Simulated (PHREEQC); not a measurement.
## Buffer (model solution)

Solution (20 °C): 0.0027 mol/kgw H3BO3, 0.0072 mol/kgw Na2B4O7 and 7.5e-05 mol/kgw KCl. Closed to the air; pH follows from the charge balance.

Equilibrium calculation in PHREEQC: Pitzer model, pitzer.dat.

Question: Give the saturation index SI = log(IAP/K) of NaBO2:4H2O (NaBO2:4H2O), Borax (Na2(B4O5(OH)4):8H2O), Boric_acid,s (B(OH)3), before anything precipitates. Which could form?

Answer: NaBO2:4H2O -4.13; Borax -5.15; Boric_acid,s -1.75. All of them are undersaturated. (pH 9.11.)

A positive SI says that a solid can form, not how fast.
